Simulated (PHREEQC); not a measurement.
Solution A (0.023 mol HF, 0.0013 mol H2SiF6 and 0.0032 mol H3AsO4 per kg of water) is mixed with solution B (0.0059 mol LiOH and 2.1e-05 mol CO2 per kg of water) at 25 °C; shares are by mass of water, 1 kg in all. Oxygen alone is held at its pressure in air (log pO2 = -0.68). No CO2 enters from the air. No solid was allowed to form.

All values are PHREEQC results (ion-association model, wateq4f.dat), not measurements.

Predict pH, SiF6-2 (mol/kgw) at share of solution B = 0.2, 0.4, 0.5, 0.6, 1.


| share of solution B | pH | SiF6-2 (mol/kgw) |
|---|---|---|
| 0.2 | 2.35 | 0.00104 |
| 0.4 | 2.53 | 0.000780 |
| 0.5 | 2.66 | 0.000650 |
| 0.6 | 2.84 | 0.000520 |
| 1 | 11.73 | 0 |

wateq4f.dat counts part of the HF as a dimer, H2F2, which phreeqc.dat doesn't know; its constant is uncertain. SiF6-2 is the database's only silicon fluoride.
